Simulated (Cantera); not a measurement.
Cantera with NASA thermochemical tables; ideal gases at 1 bar, condensed phases pure. Values are per mole of reaction as written; species without (g) are pure solids or liquids, kept so even where they would boil at 1 bar.

4 B2O3(g) + 3 N2(g) = 8 B + 6 NO2(g)

| T (K) | ΔH° (kJ) | ΔS° (J/K) | ΔG° (kJ) | log10 K |
|---|---|---|---|---|
| 523 | (withheld) | (withheld) | (withheld) | (withheld) |
| 573 | 3545.6 | -232.4 | 3678.8 | -335.35 |
| 623 | 3546.3 | -231.2 | 3690.4 | -309.41 |
| 673 | 3547.4 | -229.6 | 3701.9 | -287.32 |
| 723 | (withheld) | (withheld) | (withheld) | (withheld) |
| 773 | 3549.9 | -226.0 | 3724.7 | -251.69 |
| 823 | 3551.4 | -224.2 | 3735.9 | -237.11 |
| 873 | 3553.0 | -222.4 | 3747.1 | -224.20 |
| 923 | 3554.6 | -220.6 | 3758.2 | -212.68 |
| 973 | (withheld) | (withheld) | (withheld) | (withheld) |
| 1023 | (withheld) | (withheld) | (withheld) | (withheld) |

Question: What belongs in the gaps?

Answer: 
- 523, ΔH° (kJ): 3545.2
- 523, ΔS° (J/K): -233.2
- 523, ΔG° (kJ): 3667.1
- 523, log10 K: -366.25
- 723, ΔH° (kJ): 3548.6
- 723, ΔS° (J/K): -227.9
- 723, ΔG° (kJ): 3713.3
- 723, log10 K: -268.27
- 973, ΔH° (kJ): 3556.3
- 973, ΔS° (J/K): -218.8
- 973, ΔG° (kJ): 3769.2
- 973, log10 K: -202.34
- 1023, ΔH° (kJ): 3558.1
- 1023, ΔS° (J/K): -216.9
- 1023, ΔG° (kJ): 3780.1
- 1023, log10 K: -193.01
